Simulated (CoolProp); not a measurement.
A single-stage vapour-compression cycle with diethyl ether: evaporating at 328.15 K (dew point), condensing at 378.15 K (bubble point), superheat 0 K, subcooling 5 K, compressor efficiency 0.7, no pressure losses. Each further row changes one setting.

Model: reference Helmholtz-energy equation of state, Thol 2014, in CoolProp.

| case | cooling COP | pressure ratio | discharge temperature (K) | refrigerating effect (kJ/kg) | volumetric capacity (kJ/m³) |
|---|---|---|---|---|---|
| as stated | 3.62 | 3.67 | 378.2 | 225 | 1310 |
| evaporating temperature 333.15 K | 4.20 | 3.16 | 378.2 | 232 | 1560 |
| condensing temperature 373.15 K | 4.18 | 3.28 | 373.1 | 238 | 1390 |
| subcooling 10 K | 3.83 | 3.67 | 378.2 | 238 | 1390 |
| superheat 10 K | 3.70 | 3.67 | 383.1 | 243 | 1370 |
| compressor efficiency 0.6 | 3.10 | 3.67 | 378.2 | 225 | 1310 |

The compression ends wet for: as stated; evaporating temperature 333.15 K; condensing temperature 373.15 K; subcooling 10 K; compressor efficiency 0.6.
